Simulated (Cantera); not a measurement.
Feed: 1 mol Al2O3, a varied amount of H2, 1.5 mol N2, equilibrated at 1.33 mbar.

Cantera equilibrium calculation (NASA polynomials, part measured and part estimated; ideal gas, pure solids and liquids). Candidate condensed phases: Al, AlN, Al2O3, H2O; 35 gas species. Equilibrium is a limit: real reactors are often held back by kinetics, nucleation or transport.

Stable condensed phases, one row left out:

```
T in °C \ n(H2) in mol
           27   37   51   69   94  130  170  240  320  440  600  820 1100
   1925     A    A    A    A    A    A    A    A    A    B    B    B    B
   1900     A    A    A    A    A    A    A    A    A    A    B    B    B
   1850     A    A    A    A    A    A    A    A    A    A    A    B    B
   1825     A    A    A    A    A    A    A    A    A    A    A    A    B
   1800     A    A    A    A    A    A    A    A    A    A    A    A    A
   1775     A    A    A    A    A    A    A    A    A    A    A    A    A
   1750     A    A    A    A    A    A    A    A    A    A    A    A    A
   1725     A    A    A    A    A    A    A    A    A    A    A    A    A
   1700     A    A    A    A    A    A    A    A    A    A    A    A    A
   1675     A    A    A    A    A    A    A    A    A    A    A    A    A
   1650     A    A    A    A    A    A    A    A    A    A    A    A    A
```

A: Al2O3; B: gas only.

Problem. Give the row for 1875 °C.

Solution. 27: Al2O3; 37: Al2O3; 51: Al2O3; 69: Al2O3; 94: Al2O3; 130: Al2O3; 170: Al2O3; 240: Al2O3; 320: Al2O3; 440: Al2O3; 600: gas only; 820: gas only; 1100: gas only.
